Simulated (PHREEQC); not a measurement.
Part of a PHREEQC output (Pitzer model, pitzer.dat) (species under 1e-09 mol/kgw left out):

```
Initial solution 1.

-----------------------------Solution composition------------------------------

	Elements           Molality       Moles

	C(4)              9.400e-02   9.400e-02
	Cl                6.000e-02   6.000e-02
	Mg                3.000e-02   3.000e-02
	Na                1.540e-01   1.540e-01
	S(6)              3.000e-02   3.000e-02

----------------------------Description of solution----------------------------

                                       pH  =   7.811      Charge balance
                                       pe  =   4.000
    Specific Conductance (µS/cm,  25°C)  = 17142
                        Density (g/cm³)  =   1.00872
                               Volume (L)  =   1.00621
                        Activity of water  =   0.994
                 Ionic strength (mol/kgw)  =   2.721e-01
                       Mass of water (kg)  =   1.000e+00
                 Total alkalinity (eq/kg)  =   9.400e-02
                       Total CO2 (mol/kg)  =   9.400e-02
                       Temperature (°C)  =  25.00
                  Electrical balance (eq)  =   4.966e-12
 Percent error, 100*(Cat-|An|)/(Cat+|An|)  =   0.00
                               Iterations  =  12
                         Gamma iterations  =   4
                      Osmotic coefficient  =   0.85283
                         Density of water  =   0.99704
                                  Total H  = 1.111023e+02
                                  Total O  = 5.590614e+01

----------------------------Distribution of species----------------------------

                                                    MacInnes  MacInnes
                                MacInnes       Log       Log       Log    mole V
   Species          Molality    Activity  Molality  Activity     Gamma  cm³/mol

   OH-             1.019e-06   6.507e-07    -5.992    -6.187    -0.195     -3.35
   H+              2.283e-08   1.547e-08    -7.642    -7.811    -0.169      0.00
   H2O             5.551e+01   9.944e-01     1.744    -0.002     0.000     18.07
C(4)          9.400e-02
   HCO3-           8.983e-02   6.354e-02    -1.047    -1.197    -0.150     25.66
   CO2             2.083e-03   2.170e-03    -2.681    -2.664     0.018     34.43
   CO3-2           1.099e-03   1.881e-04    -2.959    -3.726    -0.767     -1.75
   MgCO3           9.825e-04   9.825e-04    -3.008    -3.008     0.000    -17.09
Cl            6.000e-02
   Cl-             6.000e-02   4.163e-02    -1.222    -1.381    -0.159     18.53
Mg            3.000e-02
   Mg+2            2.902e-02   6.165e-03    -1.537    -2.210    -0.673    -20.81
   MgCO3           9.825e-04   9.825e-04    -3.008    -3.008     0.000    -17.09
   MgOH+           8.791e-07   6.152e-07    -6.056    -6.211    -0.155     (0)
Na            1.540e-01
   Na+             1.540e-01   1.126e-01    -0.812    -0.948    -0.136     -0.84
S(6)          3.000e-02
   SO4-2           3.000e-02   5.035e-03    -1.523    -2.298    -0.775     16.87
   HSO4-           1.057e-08   7.420e-09    -7.976    -8.130    -0.154     40.72

------------------------------Saturation indices-------------------------------

  Phase               SI** log IAP   log K(298 K,   1 atm)

  Bischofite       -9.58     -4.99    4.59  MgCl2:6H2O
  Brucite          -3.70    -14.58  -10.88  Mg(OH)2
  Burkeite        -13.24    -14.01   -0.77  Na6CO3(SO4)2
  CO2(g)           -1.20     -2.66   -1.47  CO2
  Epsomite         -2.68     -4.53   -1.85  MgSO4:7H2O
  H2O(g)           -1.51     -0.00    1.50  H2O
  Halite           -3.91     -2.33    1.58  NaCl
  Hexahydrite      -2.95     -4.52   -1.57  MgSO4:6H2O
  Kieserite        -4.24     -4.51   -0.27  MgSO4:H2O
  Leonhardite      -3.63     -4.52   -0.89  MgSO4:4H2O
  Magnesite         1.90     -5.94   -7.83  MgCO3
  MgCl2_2H2O      -19.53     -4.98   14.56  MgCl2:2H2O
  MgCl2_4H2O      -11.96     -4.98    6.98  MgCl2:4H2O
  Mirabilite       -2.98     -4.22   -1.24  Na2SO4:10H2O
  Nahcolite        -1.74    -12.48  -10.74  NaHCO3
  Natron           -4.82     -5.65   -0.82  Na2CO3:10H2O
  Pentahydrite     -3.24     -4.52   -1.28  MgSO4:5H2O
  Thenardite       -3.89     -4.19   -0.30  Na2SO4
  Trona            -6.73    -18.11  -11.38  Na3H(CO3)2:2H2O

**For a gas, SI = log10(fugacity). Fugacity = pressure * phi / 1 atm.
  For ideal gases, phi = 1.
```

**Question.** What share of the Mg does its main species hold, and what mean charge does dissolved Mg carry?

**Answer.** Mg+2 holds 97 % of the Mg; over all its species the charge per Mg is 1.93.

No solid was allowed to form. The solution is supersaturated, for example in Magnesite (slow to form), so a real one may precipitate; this is no full list. Rows of some solids may be left out of the saturation table. The pe isn't typed and stays at its default of 4, so the indices of metals, sulfur and redox gases mean little.
